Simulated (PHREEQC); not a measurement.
PHREEQC input (ion-association model, wateq4f.dat):

```
SOLUTION 1
  temp 25
  units mol/kgw
  pH 7 charge
  C(4) 0.17
  Na 0.34
  Cl 0.041
  Cs 0.041
  Br 0.012
  K 0.012
END
```

Output (species under 1e-10 mol/kgw left out):

```
Initial solution 1.

-----------------------------Solution composition------------------------------

	Elements           Molality       Moles

	Br                1.200e-02   1.200e-02
	C(4)              1.700e-01   1.700e-01
	Cl                4.100e-02   4.100e-02
	Cs                4.100e-02   4.100e-02
	K                 1.200e-02   1.200e-02
	Na                3.400e-01   3.400e-01

----------------------------Description of solution----------------------------

                                       pH  =  11.305      Charge balance
                                       pe  =   4.000
                        Activity of water  =   0.991
                 Ionic strength (mol/kgw)  =   3.791e-01
                       Mass of water (kg)  =   1.000e+00
                 Total alkalinity (eq/kg)  =   3.400e-01
                       Total CO2 (mol/kg)  =   1.700e-01
                       Temperature (°C)  =  25.00
                  Electrical balance (eq)  =   4.576e-11
 Percent error, 100*(Cat-|An|)/(Cat+|An|)  =   0.00
                               Iterations  =   9
                                  Total H  = 1.110185e+02
                                  Total O  = 5.601927e+01

----------------------------Distribution of species----------------------------

                                               Log       Log       Log    mole V
   Species          Molality    Activity  Molality  Activity     Gamma  cm³/mol

   OH-             3.057e-03   2.002e-03    -2.515    -2.699    -0.184     (0)
   H2O             5.551e+01   9.910e-01     1.744    -0.004     0.000     18.07
Br            1.200e-02
   Br-             1.200e-02   8.767e-03    -1.921    -2.057    -0.136     (0)
C(4)          1.700e-01
   NaCO3-          9.034e-02   6.394e-02    -1.044    -1.194    -0.150     (0)
   CO3-2           7.661e-02   1.923e-02    -1.116    -1.716    -0.600     (0)
   HCO3-           2.870e-03   2.032e-03    -2.542    -2.692    -0.150     (0)
   NaHCO3          1.870e-04   2.040e-04    -3.728    -3.690     0.038     (0)
   CO2             2.093e-08   2.284e-08    -7.679    -7.641     0.038     (0)
Cl            4.100e-02
   Cl-             4.100e-02   2.720e-02    -1.387    -1.565    -0.178     (0)
Cs            4.100e-02
   Cs+             4.100e-02   2.995e-02    -1.387    -1.524    -0.136     (0)
K             1.200e-02
   K+              1.200e-02   7.962e-03    -1.921    -2.099    -0.178     (0)
Na            3.400e-01
   Na+             2.495e-01   1.786e-01    -0.603    -0.748    -0.145     (0)
   NaCO3-          9.034e-02   6.394e-02    -1.044    -1.194    -0.150     (0)
   NaHCO3          1.870e-04   2.040e-04    -3.728    -3.690     0.038     (0)

------------------------------Saturation indices-------------------------------

  Phase               SI** log IAP   log K(298 K,   1 atm)

  CO2(g)           -6.17     -7.64   -1.47  CO2
  H2(g)           -30.61    -33.76   -3.15  H2
  H2O(g)           -1.51     -0.00    1.51  H2O
  Halite           -3.90     -2.31    1.58  NaCl
  Nahcolite        -2.89     -3.44   -0.55  NaHCO3
  Natron           -1.94     -3.25   -1.31  Na2CO3:10H2O
  O2(g)           -21.98    -24.87   -2.89  O2
  Thermonatrite    -3.34     -3.22    0.12  Na2CO3:H2O
  Trona            -5.87     -6.66   -0.80  NaHCO3:Na2CO3:2H2O

**For a gas, SI = log10(fugacity). Fugacity = pressure * phi / 1 atm.
  For ideal gases, phi = 1.
```

No solid was allowed to form. Rows of some solids may be left out of the saturation table. The pe isn't typed and stays at its default of 4, so the indices of metals, sulfur and redox gases mean little.
